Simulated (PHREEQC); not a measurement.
Predominance of Fe at 25 °C: total Fe 1e-08 mol/kgw, in an inert sodium salt; pH is set by adding NaOH or an inert acid, and the ionic strength runs from 0.10 to 0.54 mol/kgw over the map. No CO2 enters from the air. The second axis is log10 of total S(6) in mol/kgw; Fe is present as Fe(3), under 0.21 atm of O2. Solids allowed: Hematite, Jarosite-Na. Others were left out.  Each point names the form that holds most of the Fe.

The numbers come from PHREEQC with the ion-association model, wateq4f.dat.

```
log total S(6) | pH from 2 to 12 in steps of 0.83
  -0.9 | BBAAAAAAAAAAA
 -1.23 | BBAAAAAAAAAAA
 -1.57 | BAAAAAAAAAAAA
  -1.9 | BAAAAAAAAAAAA
 -2.23 | BAAAAAAAAAAAA
 -2.57 | BAAAAAAAAAAAA
  -2.9 | CAAAAAAAAAAAA
 -3.23 | CAAAAAAAAAAAA
 -3.57 | CAAAAAAAAAAAA
  -3.9 | CAAAAAAAAAAAA
 -4.23 | CAAAAAAAAAAAA
 -4.57 | CAAAAAAAAAAAA
  -4.9 | CAAAAAAAAAAAA
```

Key: A = Hematite (solid), B = FeSO4+, C = Fe+3.

Phases and species missing from the database can't appear, and slow reactions may keep a real system off this map.
